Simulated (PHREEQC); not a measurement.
Part of a PHREEQC output (ion-association model, wateq4f.dat) (species under 1e-09 mol/kgw left out):

```
Initial solution 1.

-----------------------------Solution composition------------------------------

	Elements           Molality       Moles

	Fe(3)             2.200e-03   2.200e-03
	Li                3.000e-02   3.000e-02
	S(6)              7.630e-02   7.630e-02

----------------------------Description of solution----------------------------

                                       pH  =   1.298      Charge balance
                                       pe  =   4.000
                        Activity of water  =   0.997
                 Ionic strength (mol/kgw)  =   1.131e-01
                       Mass of water (kg)  =   1.000e+00
                 Total alkalinity (eq/kg)  =  -1.204e-01
                       Temperature (°C)  =  35.00
                  Electrical balance (eq)  =   1.512e-11
 Percent error, 100*(Cat-|An|)/(Cat+|An|)  =   0.00
                               Iterations  =  15
                                  Total H  = 1.111284e+02
                                  Total O  = 5.581142e+01

----------------------------Distribution of species----------------------------

                                               Log       Log       Log    mole V
   Species          Molality    Activity  Molality  Activity     Gamma  cm³/mol

   H+              6.159e-02   5.037e-02    -1.211    -1.298    -0.087      0.00
   H2O             5.551e+01   9.972e-01     1.744    -0.001     0.000     18.12
Fe(3)         2.200e-03
   FeSO4+          1.458e-03   1.126e-03    -2.836    -2.948    -0.112     (0)
   FeHSO4+2        4.355e-04   1.538e-04    -3.361    -3.813    -0.452     (0)
   Fe(SO4)2-       2.231e-04   1.720e-04    -3.652    -3.765    -0.113     (0)
   Fe+3            7.534e-05   1.233e-05    -4.123    -4.909    -0.786     (0)
   FeOH+2          7.836e-06   2.786e-06    -5.106    -5.555    -0.449     (0)
   Fe(OH)2+        3.390e-08   2.636e-08    -7.470    -7.579    -0.109     (0)
   Fe2(OH)2+4      9.016e-09   1.401e-10    -8.045    -9.854    -1.809     (0)
Li            3.000e-02
   Li+             2.913e-02   2.289e-02    -1.536    -1.640    -0.105     (0)
   LiSO4-          8.696e-04   6.715e-04    -3.061    -3.173    -0.112     (0)
S(6)          7.630e-02
   HSO4-           5.399e-02   4.129e-02    -1.268    -1.384    -0.116     (0)
   SO4-2           1.910e-02   6.722e-03    -1.719    -2.172    -0.454     (0)
   FeSO4+          1.458e-03   1.126e-03    -2.836    -2.948    -0.112     (0)
   LiSO4-          8.696e-04   6.715e-04    -3.061    -3.173    -0.112     (0)
   FeHSO4+2        4.355e-04   1.538e-04    -3.361    -3.813    -0.452     (0)
   Fe(SO4)2-       2.231e-04   1.720e-04    -3.652    -3.765    -0.113     (0)

------------------------------Saturation indices-------------------------------

  Phase               SI** log IAP   log K(308 K,   1 atm)

  Fe(OH)3(a)       -5.91     -1.02    4.89  Fe(OH)3
  Goethite          0.33     -1.02   -1.34  FeOOH
  H2(g)           -10.60    -13.79   -3.19  H2
  H2O(g)           -1.26     -0.00    1.26  H2O
  Hematite          2.71     -2.03   -4.74  Fe2O3
  JarositeH        -5.89    -12.59   -6.70  (H3O)Fe3(SO4)2(OH)6
  Maghemite        -8.42     -2.03    6.39  Fe2O3
  O2(g)           -58.73    -61.68   -2.96  O2

**For a gas, SI = log10(fugacity). Fugacity = pressure * phi / 1 atm.
  For ideal gases, phi = 1.
```

**Question.** What share of the Fe does its main species hold, and what mean charge does dissolved Fe carry?

**Answer.** FeSO4+ holds 66 % of the Fe; over all its species the charge per Fe is 1.07.

This is a speciation only: nothing precipitates in the calculation. The solution is supersaturated, for example in Hematite (slow to form), Goethite (slow to form), so a real one may precipitate; this is no full list. Species that the database lacks are ignored. Rows of some solids may be left out of the saturation table. The pe isn't typed and stays at its default of 4, so the indices of metals, sulfur and redox gases mean little. Solids whose constants lack an enthalpy keep their 25 °C log K in the table.
